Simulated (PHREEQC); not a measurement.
Part of a PHREEQC output (ion-association model, wateq4f.dat) (species under 1e-09 mol/kgw left out):

```
Initial solution 1.

-----------------------------Solution composition------------------------------

	Elements           Molality       Moles

	Cl                2.730e-04   2.730e-04
	Cu(2)             1.200e-03   1.200e-03
	Fe(3)             9.100e-05   9.100e-05
	N(5)              2.400e-03   2.400e-03

----------------------------Description of solution----------------------------

                                       pH  =   3.852      Charge balance
                                       pe  =   4.000
                        Activity of water  =   1.000
                 Ionic strength (mol/kgw)  =   3.905e-03
                       Mass of water (kg)  =   1.000e+00
                 Total alkalinity (eq/kg)  =  -1.820e-04
                       Temperature (°C)  =  25.00
                  Electrical balance (eq)  =   4.386e-14
 Percent error, 100*(Cat-|An|)/(Cat+|An|)  =   0.00
                               Iterations  =  10
                                  Total H  = 1.110127e+02
                                  Total O  = 5.551357e+01

----------------------------Distribution of species----------------------------

                                               Log       Log       Log    mole V
   Species          Molality    Activity  Molality  Activity     Gamma  cm³/mol

   H+              1.495e-04   1.405e-04    -3.825    -3.852    -0.027      0.00
   H2O             5.551e+01   9.999e-01     1.744    -0.000     0.000     18.07
Cl            2.730e-04
   Cl-             2.723e-04   2.543e-04    -3.565    -3.595    -0.030     (0)
   CuCl+           6.765e-07   6.321e-07    -6.170    -6.199    -0.029     (0)
   FeCl+2          5.136e-09   3.935e-09    -8.289    -8.405    -0.116     (0)
Cu(2)         1.200e-03
   Cu+2            1.199e-03   9.234e-04    -2.921    -3.035    -0.114     (0)
   CuCl+           6.765e-07   6.321e-07    -6.170    -6.199    -0.029     (0)
   CuOH+           7.031e-08   6.570e-08    -7.153    -7.182    -0.029     (0)
   Cu2(OH)2+2      2.476e-09   1.889e-09    -8.606    -8.724    -0.118     (0)
Fe(3)         9.100e-05
   Fe(OH)2+        5.924e-05   5.545e-05    -4.227    -4.256    -0.029     (0)
   FeOH+2          3.072e-05   2.354e-05    -4.513    -4.628    -0.116     (0)
   Fe+3            8.948e-07   5.124e-07    -6.048    -6.290    -0.242     (0)
   Fe(OH)3         5.078e-08   5.083e-08    -7.294    -7.294     0.000     (0)
   Fe2(OH)2+4      4.405e-08   1.491e-08    -7.356    -7.826    -0.470     (0)
   FeCl+2          5.136e-09   3.935e-09    -8.289    -8.405    -0.116     (0)
N(5)          2.400e-03
   NO3-            2.400e-03   2.240e-03    -2.620    -2.650    -0.030     (0)

------------------------------Saturation indices-------------------------------

  Phase               SI** log IAP   log K(298 K,   1 atm)

  Atacamite        -5.45      1.89    7.34  Cu2(OH)3Cl
  Cu(OH)2          -3.97      4.67    8.64  Cu(OH)2
  Cu2(OH)3NO3      -6.40      2.84    9.24  Cu2(OH)3NO3
  Fe(OH)2.7Cl.3     6.07      3.03   -3.04  Fe(OH)2.7Cl0.3
  Fe(OH)3(a)        0.38      5.27    4.89  Fe(OH)3
  Goethite          6.27      5.27   -1.00  FeOOH
  H2(g)           -15.70    -18.85   -3.15  H2
  H2O(g)           -1.51     -0.00    1.51  H2O
  Hematite         14.54     10.53   -4.01  Fe2O3
  Maghemite         4.15     10.53    6.39  Fe2O3
  Melanothallite  -13.95    -10.22    3.73  CuCl2
  O2(g)           -51.78    -54.67   -2.89  O2
  Tenorite         -2.95      4.67    7.62  CuO

**For a gas, SI = log10(fugacity). Fugacity = pressure * phi / 1 atm.
  For ideal gases, phi = 1.
```

**Question.** What share of the Fe does its main species hold, and what mean charge does dissolved Fe carry?

**Answer.** Fe(OH)2+ holds 65 % of the Fe; over all its species the charge per Fe is 1.36.

Precipitation was switched off in this run. Examples of supersaturated solids here: Fe(OH)3(a), Hematite (slow to form). Others may be too. Rows of some solids may be left out of the saturation table. The pe isn't typed and stays at its default of 4, so the indices of metals, sulfur and redox gases mean little.
